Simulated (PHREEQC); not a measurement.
Synthetic water in mmol/kgw, 20 °C, pH 3.11, pe 10.3:

| constituent | mmol/kgw |
|---|---|
| Na | 34 |
| K | 0.609 |
| Ca | 13.3 |
| Mg | 4.7 |
| Cl | 20 |
| S(6) | 25.3 |
| Sr | 0.306 |

Na is adjusted to close the charge balance.
Valence states are taken as typed.

Equilibrium calculation in PHREEQC: ion-association model, wateq4f.dat.

Q: Give the saturation index SI = log(IAP/K) of Mirabilite (Na2SO4:10H2O), Epsomite (MgSO4:7H2O), Halite (NaCl), Celestite (SrSO4), Gypsum (CaSO4:2H2O), before anything precipitates. Which could form?

A: Mirabilite -4.04; Epsomite -2.89; Halite -4.99; Celestite +0.38; Gypsum -0.03. Supersaturated: Celestite. (pH 3.11.)

A positive SI says that a solid can form, not how fast.
